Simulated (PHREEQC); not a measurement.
Predominance of Al at 25 °C: total Al 9e-08 mol/kgw, in an inert sodium salt; pH is set by adding NaOH or an inert acid, and the ionic strength runs from 0.10 to 0.67 mol/kgw over the map. No CO2 enters from the air. The second axis is log10 of total S(6) in mol/kgw; Al is present as Al, under 0.21 atm of O2. Only these solids could form: Gibbsite, Basaluminite.  Each point names the form that holds most of the Al.

Equilibrium calculation in PHREEQC: ion-association model, wateq4f.dat.

Which form predominates at each of these points? (1) pH 6.25, log total S(6) -2.23; (2) pH 4, log total S(6) -2.9; (3) pH 6.25, log total S(6) -2.9; (4) pH 4, log total S(6) -0.9; (5) pH 4.56, log total S(6) -0.9; (6) pH 9.06, log total S(6) -1.9.

(1) Gibbsite (solid); (2) Al+3; (3) Gibbsite (solid); (4) AlSO4+; (5) AlSO4+; (6) Al(OH)4-.

Phases and species missing from the database can't appear, and slow reactions may keep a real system off this map.
